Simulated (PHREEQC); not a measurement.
Part of a PHREEQC output (ion-association model, wateq4f.dat) (species under 1e-09 mol/kgw left out):

```
Initial solution 1.

-----------------------------Solution composition------------------------------

	Elements           Molality       Moles

	Ag                1.960e-04   1.960e-04
	N(5)              1.384e-03   1.384e-03
	Na                1.300e-03   1.300e-03
	S(6)              9.800e-05   9.800e-05
	Zn                4.200e-05   4.200e-05

----------------------------Description of solution----------------------------

                                       pH  =   6.645      Charge balance
                                       pe  =   4.000
                        Activity of water  =   1.000
                 Ionic strength (mol/kgw)  =   1.715e-03
                       Mass of water (kg)  =   1.000e+00
                 Total alkalinity (eq/kg)  =   1.315e-17
                       Temperature (°C)  =  25.00
                  Electrical balance (eq)  =   7.514e-17
 Percent error, 100*(Cat-|An|)/(Cat+|An|)  =   0.00
                               Iterations  =   4
                                  Total H  = 1.110124e+02
                                  Total O  = 5.551076e+01

----------------------------Distribution of species----------------------------

                                               Log       Log       Log    mole V
   Species          Molality    Activity  Molality  Activity     Gamma  cm³/mol

   H+              2.365e-07   2.265e-07    -6.626    -6.645    -0.019      0.00
   OH-             4.630e-08   4.420e-08    -7.334    -7.355    -0.020     (0)
   H2O             5.551e+01   9.999e-01     1.744    -0.000     0.000     18.07
Ag            1.960e-04
   Ag+             1.956e-04   1.868e-04    -3.709    -3.729    -0.020     (0)
   AgSO4-          3.067e-07   2.929e-07    -6.513    -6.533    -0.020     (0)
   AgNO3           1.264e-07   1.265e-07    -6.898    -6.898     0.000     (0)
N(5)          1.384e-03
   NO3-            1.384e-03   1.321e-03    -2.859    -2.879    -0.020     (0)
   AgNO3           1.264e-07   1.265e-07    -6.898    -6.898     0.000     (0)
Na            1.300e-03
   Na+             1.299e-03   1.241e-03    -2.886    -2.906    -0.020     (0)
   NaSO4-          5.236e-07   5.004e-07    -6.281    -6.301    -0.020     (0)
S(6)          9.800e-05
   SO4-2           9.652e-05   8.043e-05    -4.015    -4.095    -0.079     (0)
   ZnSO4           6.482e-07   6.484e-07    -6.188    -6.188     0.000     (0)
   NaSO4-          5.236e-07   5.004e-07    -6.281    -6.301    -0.020     (0)
   AgSO4-          3.067e-07   2.929e-07    -6.513    -6.533    -0.020     (0)
   HSO4-           1.854e-09   1.771e-09    -8.732    -8.752    -0.020     (0)
Zn            4.200e-05
   Zn+2            4.117e-05   3.439e-05    -4.385    -4.464    -0.078     (0)
   ZnSO4           6.482e-07   6.484e-07    -6.188    -6.188     0.000     (0)
   ZnOH+           1.744e-07   1.665e-07    -6.759    -6.779    -0.020     (0)
   Zn(OH)2         8.437e-09   8.441e-09    -8.074    -8.074     0.000     (0)

------------------------------Saturation indices-------------------------------

  Phase               SI** log IAP   log K(298 K,   1 atm)

  Ag2O             -6.75      5.83   12.58  Ag2O
  AgMetal           5.78     -7.73  -13.51  Ag
  Bianchite        -6.79     -8.56   -1.76  ZnSO4:6H2O
  Goslarite        -6.60     -8.56   -1.96  ZnSO4:7H2O
  H2(g)           -21.29    -24.44   -3.15  H2
  H2O(g)           -1.51     -0.00    1.51  H2O
  Mirabilite       -8.79     -9.91   -1.11  Na2SO4:10H2O
  O2(g)           -40.61    -43.50   -2.89  O2
  Thenardite       -9.73     -9.91   -0.18  Na2SO4
  Zincite(c)       -2.31      8.83   11.14  ZnO
  Zincosite       -11.57     -8.56    3.01  ZnSO4
  Zn(NO3)2:6H2O   -13.66    -10.22    3.44  Zn(NO3)2:6H2O
  Zn(OH)2-a        -3.62      8.83   12.45  Zn(OH)2
  Zn(OH)2-b        -2.92      8.83   11.75  Zn(OH)2
  Zn(OH)2-c        -3.37      8.83   12.20  Zn(OH)2
  Zn(OH)2-e        -2.67      8.83   11.50  Zn(OH)2
  Zn(OH)2-g        -2.88      8.83   11.71  Zn(OH)2
  Zn2(OH)2SO4      -7.23      0.27    7.50  Zn2(OH)2SO4
  Zn3O(SO4)2      -27.31     -8.29   19.02  ZnO:2ZnSO4
  Zn4(OH)6SO4     -10.48     17.92   28.40  Zn4(OH)6SO4
  ZnMetal         -38.22    -12.46   25.76  Zn
  ZnO(a)           -2.48      8.83   11.31  ZnO
  ZnSO4:H2O        -7.99     -8.56   -0.57  ZnSO4:H2O

**For a gas, SI = log10(fugacity). Fugacity = pressure * phi / 1 atm.
  For ideal gases, phi = 1.
```

What share of the Zn does its main species hold, and what mean charge does dissolved Zn carry?

Zn+2 holds 98 % of the Zn; over all its species the charge per Zn is 1.96.

No solid was allowed to form. Species that the database lacks are ignored. Rows of some solids may be left out of the saturation table. The pe isn't typed and stays at its default of 4, so the indices of metals, sulfur and redox gases mean little.
